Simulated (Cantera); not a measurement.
A freely propagating, adiabatic, planar premixed flame of 7.66 % CH4, 19.4 % O2, 72.9 % N2, equivalence ratio 0.79, unburnt at 375 K and 1730 Torr; mixture-averaged transport, grid criteria slope 0.08 and curve 0.16, no radiation.

Detailed kinetics in Cantera: GRI-Mech 3.0 (53 species, 325 reactions). Burning velocities carry a grid error of a few per cent, more on coarse grids.

**Question.** Predict: laminar burning velocity; thermal thickness; peak x(CH2CO); peak x(CO); peak x(CH3); peak x(H2O2).

**Answer.** 
| Quantity | Value |
|---|---|
| laminar burning velocity | 28.4 cm/s |
| thermal thickness | 0.277 mm |
| peak x(CH2CO) | 8.62e-5 |
| peak x(CO) | 0.0274 |
| peak x(CH3) | 0.000924 |
| peak x(H2O2) | 4.71e-5 |
